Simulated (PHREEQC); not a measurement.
Consider water at 25 °C with 0.0089 mol/kgw NaOH, 0.0083 mol/kgw NaAlO2, 0.053 mol/kgw Na2CO3 and 0.069 mol/kgw KCl. Closed to the air; pH follows from the charge balance.

All values are PHREEQC results (ion-association model, wateq4f.dat), not measurements.

Question: Give the saturation index SI = log(IAP/K) of Nahcolite (NaHCO3), Natron (Na2CO3:10H2O), Gibbsite (Al(OH)3), Al(OH)3(a) (Al(OH)3), Halite (NaCl), Boehmite (AlOOH), before anything precipitates. Which could form?

Answer: Nahcolite -4.05; Natron -2.93; Gibbsite +0.52; Al(OH)3(a) -2.17; Halite -4.01; Boehmite +0.05. Supersaturated: Gibbsite, Boehmite. (pH 11.82.)
